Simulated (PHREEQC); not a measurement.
A PHREEQC input (ion-association model, phreeqc.dat):

```
SOLUTION 1
  temp 91
  units mg/L
  pH 5.78
  pe -0.9
  Na 3.13
  K 0.0898
  Ca 1.73
  Mg 0.92
  Cl 0.823
  S(6) 8.72 as SO4
  Alkalinity 5.66 as HCO3
  Ba 0.591
  Si 0.202 as SiO2
  Sr 0.163
END
USE solution 1
EQUILIBRUM_PHASES 1
  Celestite 0 0
  Gypsum 0 0
  CO2(g) -2 10
END
```

The run finishes with these warnings:
```
WARNING: Unknown input, no keyword has been specified.
WARNING: 	  Celestite 0 0
WARNING: 	  Gypsum 0 0
WARNING: 	  CO2(g) -2 10
```

Its last state differs from that of the intended input:

```json
[
 {"quantity": "pH", "as run": "5.78", "intended": "6.28"},
 {"quantity": "ionic strength (mol/kgw)", "as run": "0.000471", "intended": "0.000470"},
 {"quantity": "CO2 (mol/kgw)", "as run": "0.000366", "intended": "0.000113"},
 {"quantity": "MgOH+ (mol/kgw)", "as run": "9.37e-9", "intended": "2.98e-8"},
 {"quantity": "HSO4- (mol/kgw)", "as run": "7.30e-8", "intended": "2.30e-8"},
 {"quantity": "CO3-2 (mol/kgw)", "as run": "4.50e-9", "intended": "1.40e-8"}
]
```

The fault: the keyword misspelt. The line should read `EQUILIBRIUM_PHASES 1` where the input has `EQUILIBRUM_PHASES 1`.
